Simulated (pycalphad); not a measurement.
Source of the numbers: pycalphad with the COST 507 light-alloy database (1999); pressure 1 atm. The database dates from 1999; later assessments differ in places, in temperatures and in the compounds included. Kinetics are ignored, which matters at the lower temperatures.

Molar enthalpy of Ti-33.77Si (wt.%) in equilibrium (SER reference):

```json
[
 {"T (°C)": "2327", "H (kJ/mol)": "41.42", "phases": "LIQUID"},
 {"T (°C)": "2207", "H (kJ/mol)": "36.93", "phases": "LIQUID"},
 {"T (°C)": "2087", "H (kJ/mol)": "32.44", "phases": "LIQUID"},
 {"T (°C)": "2047", "H (kJ/mol)": "30.94", "phases": "LIQUID"},
 {"T (°C)": "2007", "H (kJ/mol)": "29.45", "phases": "LIQUID"},
 {"T (°C)": "1967", "H (kJ/mol)": "22.85", "phases": "LIQUID + SI3TI5"},
 {"T (°C)": "1847", "H (kJ/mol)": "-10.33", "phases": "SI4TI5 + LIQUID"},
 {"T (°C)": "1727", "H (kJ/mol)": "-18.04", "phases": "SI4TI5 + LIQUID"},
 {"T (°C)": "1607", "H (kJ/mol)": "-23.65", "phases": "SI4TI5 + LIQUID"},
 {"T (°C)": "1567", "H (kJ/mol)": "-31.92", "phases": "SI4TI5 + SITI"},
 {"T (°C)": "1527", "H (kJ/mol)": "-33.33", "phases": "SI4TI5 + SITI"},
 {"T (°C)": "1487", "H (kJ/mol)": "-34.74", "phases": "SI4TI5 + SITI"},
 {"T (°C)": "1367", "H (kJ/mol)": "-38.93", "phases": "SI4TI5 + SITI"},
 {"T (°C)": "1247", "H (kJ/mol)": "-43.03", "phases": "SI4TI5 + SITI"},
 {"T (°C)": "1127", "H (kJ/mol)": "-47.02", "phases": "SI4TI5 + SITI"},
 {"T (°C)": "1007", "H (kJ/mol)": "-50.90", "phases": "SI4TI5 + SITI"},
 {"T (°C)": "887", "H (kJ/mol)": "-54.67", "phases": "SI4TI5 + SITI"},
 {"T (°C)": "767", "H (kJ/mol)": "-58.33", "phases": "SI4TI5 + SITI"},
 {"T (°C)": "647", "H (kJ/mol)": "-61.89", "phases": "SI4TI5 + SITI"},
 {"T (°C)": "527", "H (kJ/mol)": "-65.35", "phases": "SI4TI5 + SITI"},
 {"T (°C)": "407", "H (kJ/mol)": "-68.70", "phases": "SI4TI5 + SITI"},
 {"T (°C)": "287", "H (kJ/mol)": "-71.94", "phases": "SI4TI5 + SITI"}
]
```

Cooling from 2007 °C to 1567 °C, across the freezing range, releases 61.4 kJ/mol, or 1590 J/g. The slope is 37 J/(mol K) in the liquid and 35 J/(mol K) just below the solidus, where it includes any heat of precipitation. Liquidus 1998 °C, solidus 1570 °C. Changes were sought between steps of 40 K, so a narrower field can be missed.

Database names, with the compositions (at.%) that they take in these runs: SI3TI5: Ti 60 Si 39; SI4TI5: Ti 56 Si 44; SITI: Ti 50 Si 50.
